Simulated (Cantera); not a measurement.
# Carbothermic reduction: CuO + CH4 + N2 + CO

A closed system holds: 1 mol CuO, a varied amount of CH4, 0.66 mol N2, 9.7 mol CO, equilibrated at 675 °C and 0.100 bar.

Cantera equilibrium calculation (NASA polynomials, part measured and part estimated; ideal gas, pure solids and liquids). Candidate condensed phases: C, C6H6, C7H8, C8H18, Cu, CuO, Cu(OH)2, Cu2O, H2O; 139 gas species. Rates play no part.

```
n(CH4) (mol)   x CO    x H2   x CO2    x N2    x H2O     x CH4  n C(graphite)  n Cu(s)
------------  -----  ------  ------  ------  -------  --------  -------------  -------
0.58          0.743  0.0951  0.0964  0.0582  0.00683  0.000155          0.750     1.00
0.78          0.721   0.124  0.0907  0.0562  0.00861  0.000262          0.943     1.00
1             0.697   0.153  0.0849  0.0541   0.0103  0.000401           1.16     1.00
1.4           0.659   0.201  0.0758  0.0508   0.0128  0.000694           1.54     1.00
1.9           0.616   0.254  0.0663  0.0471   0.0151   0.00111           2.02     1.00
2.5           0.572   0.308  0.0572  0.0434   0.0171   0.00163           2.60     1.00
3.3           0.523   0.369  0.0477  0.0393   0.0186   0.00234           3.38     1.00
4.4           0.467   0.437  0.0381  0.0347   0.0197   0.00327           4.44     1.00
6             0.405   0.512  0.0286  0.0298   0.0200   0.00449           5.98     1.00
```
x: gas mole fraction; n: condensed amount in mol.

From 0.58 mol CH4 to 6 mol CH4 the condensed part is C(graphite) + Cu(s).
